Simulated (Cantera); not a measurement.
What does this Cantera script print?

```python
import numpy as np
import cantera as ct

gas_names = """
    NF3 F2
""".split()
cond_names = """
    B(b) B(L) BN(s)
""".split()


# ... load() reads the species with a 1 bar reference pressure and builds the phases ...
species = {s.name: s for s in load("nasa_gas.yaml", gas_names) + load("nasa_condensed.yaml", cond_names)}
# Each term lists the table entries of one substance; the one whose range holds T is used.
reactions = {
    '2 NF3(g) + 2 B = 2 BN + 3 F2(g)':
        [(-2, ['NF3']), (-2, ['B(b)', 'B(L)']), (2, ['BN(s)']), (3, ['F2'])],
}


def pick(names, T):
    return next(species[n] for n in names if species[n].thermo.min_temp <= T <= species[n].thermo.max_temp)


results = []
for label, terms in reactions.items():
    print(label)
    print("     T/K   dH/kJ  dS/(J/K)   dG/kJ   log10 K")
    for T in [2150, 2200, 2250, 2300, 2350, 2400, 2450, 2500, 2550]:
        used = [(nu, pick(names, T)) for nu, names in terms]
        dH = sum(nu * s.thermo.h(T) for nu, s in used) / 1e6
        dS = sum(nu * s.thermo.s(T) for nu, s in used) / 1e3
        dG = dH - T * dS / 1e3
        logK = -dG * 1e6 / (ct.gas_constant * T * np.log(10))
        results.append((label, T, dH, dS, dG, logK, [s.name for _, s in used]))
        print(f"{T:8g} {dH:8.1f} {dS:8.1f} {dG:8.1f} {logK:8.2f}")
```

Output:

```
2 NF3(g) + 2 B = 2 BN + 3 F2(g)
     T/K   dH/kJ  dS/(J/K)   dG/kJ   log10 K
    2150   -258.6     86.6   -444.8    10.81
    2200   -259.5     86.2   -449.1    10.66
    2250   -260.4     85.8   -453.4    10.53
    2300   -261.3     85.4   -457.7    10.39
    2350   -262.3     85.0   -462.0    10.27
    2400   -363.8     41.8   -464.1    10.10
    2450   -365.0     41.3   -466.1     9.94
    2500   -366.1     40.8   -468.2     9.78
    2550   -367.3     40.3   -470.2     9.63
```

Source: NASA polynomial tables (part measured, part estimated), evaluated in Cantera. Condensed species are held in their standard states even where they would react or evaporate.
